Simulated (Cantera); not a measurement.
Standard-state values (1 bar) from the NASA 1993 polynomials, evaluated with Cantera. Values are per mole of reaction as written; species without (g) are pure solids or liquids, kept so even where they would boil at 1 bar.

Al₂O₃ = 3 O(g) + 2 Al(g)

| T (K) | ΔH° (kJ) | ΔS° (J/K) | ΔG° (kJ) | log10 K |
|---|---|---|---|---|
| 2450 | ___ | ___ | ___ | ___ |
| 2525 | ___ | ___ | ___ | ___ |
| 2600 | 2904.9 | 678.9 | 1139.9 | -22.90 |
| 2675 | 2898.3 | 676.3 | 1089.0 | -21.27 |
| 2750 | 2891.7 | 673.9 | 1038.4 | -19.72 |
| 2825 | 2885.0 | 671.5 | 988.0 | -18.27 |
| 2900 | ___ | ___ | ___ | ___ |
| 2975 | 2871.8 | 667.0 | 887.6 | -15.58 |

**Question.** What belongs in the gaps?

**Answer.** 
- 2450, ΔH° (kJ): 2918.1
- 2450, ΔS° (J/K): 684.1
- 2450, ΔG° (kJ): 1242.1
- 2450, log10 K: -26.48
- 2525, ΔH° (kJ): 2911.5
- 2525, ΔS° (J/K): 681.4
- 2525, ΔG° (kJ): 1190.9
- 2525, log10 K: -24.64
- 2900, ΔH° (kJ): 2878.4
- 2900, ΔS° (J/K): 669.2
- 2900, ΔG° (kJ): 937.7
- 2900, log10 K: -16.89
